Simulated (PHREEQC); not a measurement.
PHREEQC input (ion-association model, wateq4f.dat):

```
SOLUTION 1
  temp 74
  units mmol/kgw
  pH 7 charge
  F 9.4
  K 4.7
  B 0.16
  Na 0.08
END
```

Output:

```
Initial solution 1.

-----------------------------Solution composition------------------------------

	Elements           Molality       Moles

	B                 1.600e-04   1.600e-04
	F                 9.400e-03   9.400e-03
	K                 4.700e-03   4.700e-03
	Na                8.000e-05   8.000e-05

----------------------------Description of solution----------------------------

                                       pH  =   3.632      Charge balance
                                       pe  =   4.000
                        Activity of water  =   1.000
                 Ionic strength (mol/kgw)  =   5.032e-03
                       Mass of water (kg)  =   1.000e+00
                 Total alkalinity (eq/kg)  =  -4.620e-03
                       Temperature (°C)  =  74.00
                  Electrical balance (eq)  =  -3.496e-14
 Percent error, 100*(Cat-|An|)/(Cat+|An|)  =  -0.00
                               Iterations  =  12
                                  Total H  = 1.110171e+02
                                  Total O  = 5.550650e+01

----------------------------Distribution of species----------------------------

                                               Log       Log       Log    mole V
   Species          Molality    Activity  Molality  Activity     Gamma  cm³/mol

   H+              2.517e-04   2.333e-04    -3.599    -3.632    -0.033      0.00
   OH-             8.690e-10   7.983e-10    -9.061    -9.098    -0.037     (0)
   H2O             5.551e+01   9.998e-01     1.744    -0.000     0.000     18.47
B             1.600e-04
   H3BO3           7.385e-05   7.393e-05    -4.132    -4.131     0.001     (0)
   BF4-            4.997e-05   4.581e-05    -4.301    -4.339    -0.038     (0)
   BF2(OH)2-       2.352e-05   2.157e-05    -4.629    -4.666    -0.038     (0)
   BF3OH-          1.244e-05   1.141e-05    -4.905    -4.943    -0.038     (0)
   BF(OH)3-        2.227e-07   2.041e-07    -6.652    -6.690    -0.038     (0)
   H2BO3-          4.286e-10   3.930e-10    -9.368    -9.406    -0.038     (0)
F             9.400e-03
   F-              4.859e-03   4.464e-03    -2.313    -2.350    -0.037     (0)
   HF              4.071e-03   4.076e-03    -2.390    -2.390     0.001     (0)
   HF2-            8.610e-05   7.910e-05    -4.065    -4.102    -0.037     (0)
   BF4-            4.997e-05   4.581e-05    -4.301    -4.339    -0.038     (0)
   BF2(OH)2-       2.352e-05   2.157e-05    -4.629    -4.666    -0.038     (0)
   BF3OH-          1.244e-05   1.141e-05    -4.905    -4.943    -0.038     (0)
   H2F2            6.352e-06   6.359e-06    -5.197    -5.197     0.001     (0)
   BF(OH)3-        2.227e-07   2.041e-07    -6.652    -6.690    -0.038     (0)
   NaF             1.884e-07   1.887e-07    -6.725    -6.724     0.001     (0)
H(0)          5.065e-19
   H2              2.532e-19   2.535e-19   -18.596   -18.596     0.001     (0)
K             4.700e-03
   K+              4.700e-03   4.318e-03    -2.328    -2.365    -0.037     (0)
Na            8.000e-05
   Na+             7.981e-05   7.345e-05    -4.098    -4.134    -0.036     (0)
   NaF             1.884e-07   1.887e-07    -6.725    -6.724     0.001     (0)
O(0)          0.000e+00
   O2              0.000e+00   0.000e+00   -41.607   -41.607     0.001     (0)

------------------------------Saturation indices-------------------------------

  Phase               SI** log IAP   log K(347 K,   1 atm)

  H2(g)           -15.26    -18.60   -3.33  H2
  H2O(g)           -0.42     -0.00    0.42  H2O
  O2(g)           -38.51    -41.61   -3.10  O2

**For a gas, SI = log10(fugacity). Fugacity = pressure * phi / 1 atm.
  For ideal gases, phi = 1.
```

No solid was allowed to form. Complexes and solids missing from the database can't appear. Away from 25 °C the constants follow the database's enthalpies or fits; those with neither stay at their 25 °C values. Real BF4- forms and hydrolyses slowly; the run takes it at equilibrium. Rows of some solids may be left out of the saturation table. The pe isn't typed and stays at its default of 4, so the indices of metals, sulfur and redox gases mean little. Solids whose constants lack an enthalpy keep their 25 °C log K in the table.
